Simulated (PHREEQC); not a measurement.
Part of a PHREEQC output (ion-association model, wateq4f.dat) (species under 1e-09 mol/kgw left out):

```
Initial solution 1.

-----------------------------Solution composition------------------------------

	Elements           Molality       Moles

	Mg                1.100e-03   1.100e-03
	Mn(2)             1.500e-04   1.500e-04
	S(6)              2.450e-03   2.450e-03

----------------------------Description of solution----------------------------

                                       pH  =   2.709      Charge balance
                                       pe  =   4.000
                        Activity of water  =   1.000
                 Ionic strength (mol/kgw)  =   7.127e-03
                       Mass of water (kg)  =   1.000e+00
                 Total alkalinity (eq/kg)  =  -2.400e-03
                       Temperature (°C)  =  25.00
                  Electrical balance (eq)  =   6.635e-17
 Percent error, 100*(Cat-|An|)/(Cat+|An|)  =   0.00
                               Iterations  =   7
                                  Total H  = 1.110148e+02
                                  Total O  = 5.551602e+01

----------------------------Distribution of species----------------------------

                                               Log       Log       Log    mole V
   Species          Molality    Activity  Molality  Activity     Gamma  cm³/mol

   H+              2.116e-03   1.955e-03    -2.674    -2.709    -0.034      0.00
   H2O             5.551e+01   9.999e-01     1.744    -0.000     0.000     18.07
Mg            1.100e-03
   Mg+2            8.959e-04   6.372e-04    -3.048    -3.196    -0.148     (0)
   MgSO4           2.041e-04   2.044e-04    -3.690    -3.690     0.001     (0)
Mn(2)         1.500e-04
   Mn+2            1.279e-04   9.103e-05    -3.893    -4.041    -0.148     (0)
   MnSO4           2.211e-05   2.215e-05    -4.655    -4.655     0.001     (0)
S(6)          2.450e-03
   SO4-2           1.940e-03   1.368e-03    -2.712    -2.864    -0.152     (0)
   HSO4-           2.840e-04   2.600e-04    -3.547    -3.585    -0.038     (0)
   MgSO4           2.041e-04   2.044e-04    -3.690    -3.690     0.001     (0)
   MnSO4           2.211e-05   2.215e-05    -4.655    -4.655     0.001     (0)

------------------------------Saturation indices-------------------------------

  Phase               SI** log IAP   log K(298 K,   1 atm)

  Birnessite      -28.81     14.79   43.60  MnO2
  Brucite         -14.62      2.22   16.84  Mg(OH)2
  Epsomite         -3.92     -6.06   -2.14  MgSO4:7H2O
  H2(g)           -13.42    -16.57   -3.15  H2
  H2O(g)           -1.51     -0.00    1.51  H2O
  Hausmannite     -43.48     17.55   61.03  Mn3O4
  Manganite       -17.25      8.09   25.34  MnOOH
  MnSO4            -9.57     -6.90    2.67  MnSO4
  Nsutite         -27.77     14.79   42.56  MnO2
  O2(g)           -56.35    -59.24   -2.89  O2
  Pyrochroite     -13.82      1.38   15.20  Mn(OH)2
  Pyrolusite      -26.59     14.79   41.38  MnO2

**For a gas, SI = log10(fugacity). Fugacity = pressure * phi / 1 atm.
  For ideal gases, phi = 1.
```

Task: What share of the Mg does its main species hold, and what mean charge does dissolved Mg carry?

Result: Mg+2 holds 81 % of the Mg; over all its species the charge per Mg is 1.63.

This is a speciation only: nothing precipitates in the calculation. Rows of some solids may be left out of the saturation table. The pe isn't typed and stays at its default of 4, so the indices of metals, sulfur and redox gases mean little.
